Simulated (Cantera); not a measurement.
A perfectly stirred reactor is fed with 2.13 % C2H4, 0.873 % O2, 97.0 % N2, equivalence ratio 7.3, at 100000 Pa; it is held at 1300 K, and followed from long to short residence time.

Model: GRI-Mech 3.0 (53 species, 325 reactions), integrated in Cantera. GRI-Mech 3.0 was tuned for natural gas; its chemistry of ethylene as a main component is partial and can be far from experiment. GRI-Mech 3.0 stops at C3 and has no aromatics, soot or wall deposition, so with more carbon than oxygen in the feed, carbon stays in small species such as C2H2 where larger ones or solid carbon would form.

One state of this run: x C2H4 = 0.0169; x O2 = 0.00573; x C2H = 2.36e-8; x C2H6 = 0.000151; x NO = 1.47e-8; x CH3 = 0.000176; x CO2 = 0.000111. x: mole fraction; the columns are a selection and need not sum to one.

Which value of τ (s) does it belong to?
A. 0.00027
B. 0.0040
C. 0.22
D. 0.059

A, 0.00027
